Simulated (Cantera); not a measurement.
Charge: 1 mol C₂H₆, 0.0079 mol O₂, 6.1 mol N₂, equilibrated at 101000 Pa.

Cantera equilibrium calculation (NASA polynomials, part measured and part estimated; ideal gas, pure solids and liquids). Candidate condensed phases: C, C₆H₆, C₇H₈, C₈H₁₈, H₂O; 136 gas species. The numbers say what is thermodynamically allowed, not how fast it happens.

### Question
At 2573 K, list the 6 most abundant gas species with their mole fractions, and the condensed phases.

### Answer
N₂ 0.642, H₂ 0.292, HCN 0.0366, H 0.0184, HNC 0.00465, C₂H₂ (acetylene) 0.00426. Condensed: C(graphite).
